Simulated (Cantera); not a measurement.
Charge: 1 mol SiH₄, 0.018 mol C₂H₂, 16 mol H₂.

Method: chemical equilibrium by Gibbs-energy minimisation in Cantera with the NASA 1993 tables (ideal gas, pure condensed phases). Candidate condensed phases: C, C₆H₆, C₇H₈, C₈H₁₈, Si, SiC; 87 gas species. Mutual solubility and eutectic melting of coexisting phases are not modelled. Kinetics and transport are ignored.

Stable condensed phases, one row left out:

```
T in °C \ P in Pa
            100    270    720   1900   5200  14000  37000 100000
   2227       A      A      A      A      A      B      B      B
   2127       A      A      A      A      A      B      C      C
   1927       A      A      A      C      C      C      C      C
   1827       A      A      C      C      C      C      C      C
   1727       C      C      C      C      C      C      C      C
   1627       C      C      C      C      C      C      C      C
   1527       C      C      C      C      C      C      C      C
   1427       C      C      C      C      C      C      C      C
```

A: gas only; B: Si; C: Si + SiC.

Problem. Give the row for 2027 °C.

Solution. 100: gas only; 270: gas only; 720: gas only; 1900: gas only; 5200: Si + SiC; 14000: Si + SiC; 37000: Si + SiC; 100000: Si + SiC.
